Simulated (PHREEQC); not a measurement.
Part of a PHREEQC output (ion-association model, phreeqc.dat) (species under 1e-09 mol/kgw left out):

```
Initial solution 1.

-----------------------------Solution composition------------------------------

	Elements           Molality       Moles

	F                 5.690e-02   5.690e-02
	Na                7.300e-03   7.300e-03
	Si                1.600e-03   1.600e-03

----------------------------Description of solution----------------------------

                                       pH  =   2.410      Charge balance
                                       pe  =   4.000
    Specific Conductance (µS/cm,  25°C)  = 2096
                        Density (g/cm³)  =   0.99783
                               Volume (L)  =   1.00351
                        Activity of water  =   0.999
                 Ionic strength (mol/kgw)  =   1.318e-02
                       Mass of water (kg)  =   1.000e+00
                 Total alkalinity (eq/kg)  =  -4.960e-02
                       Temperature (°C)  =  25.00
                  Electrical balance (eq)  =  -4.350e-15
 Percent error, 100*(Cat-|An|)/(Cat+|An|)  =  -0.00
                               Iterations  =  13
                                  Total H  = 1.110556e+02
                                  Total O  = 5.550622e+01

----------------------------Distribution of species----------------------------

                                               Log       Log       Log    mole V
   Species          Molality    Activity  Molality  Activity     Gamma  cm³/mol

   H+              4.306e-03   3.894e-03    -2.366    -2.410    -0.044      0.00
   H2O             5.551e+01   9.990e-01     1.744    -0.000     0.000     18.07
F             5.690e-02
   HF              3.783e-02   3.795e-02    -1.422    -1.421     0.001     12.50
   F-              7.320e-03   6.498e-03    -2.136    -2.187    -0.052     -1.24
   SiF6-2          1.600e-03   1.016e-03    -2.796    -2.993    -0.197     42.89
   HF2-            1.063e-03   9.460e-04    -2.974    -3.024    -0.051     22.14
   NaF             2.419e-05   2.426e-05    -4.616    -4.615     0.001      7.26
Na            7.300e-03
   Na+             7.276e-03   6.490e-03    -2.138    -2.188    -0.050     -1.36
   NaF             2.419e-05   2.426e-05    -4.616    -4.615     0.001      7.26
Si            1.600e-03
   SiF6-2          1.600e-03   1.016e-03    -2.796    -2.993    -0.197     42.89

------------------------------Saturation indices-------------------------------

  Phase               SI** log IAP   log K(298 K,   1 atm)

  Chalcedony       -6.86    -10.41   -3.55  SiO2
  H2(g)           -12.87    -15.97   -3.10  H2
  H2O(g)           -1.50     -0.00    1.50  H2O
  O2(g)           -57.55    -60.44   -2.89  O2
  Quartz           -6.43    -10.41   -3.98  SiO2
  SiO2(a)          -7.70    -10.41   -2.71  SiO2

**For a gas, SI = log10(fugacity). Fugacity = pressure * phi / 1 atm.
  For ideal gases, phi = 1.
```

Q: What share of the F does its main species hold, and what mean charge does dissolved F carry?

A: HF holds 66 % of the F; over all its species the charge per F is -0.20.

This is a speciation only: nothing precipitates in the calculation. Complexes and solids missing from the database can't appear. SiF6-2 is the database's only silicon fluoride. Rows of some solids may be left out of the saturation table. The pe isn't typed and stays at its default of 4, so the indices of metals, sulfur and redox gases mean little. The printed conductance leaves out ions that have no diffusion coefficient in the database.
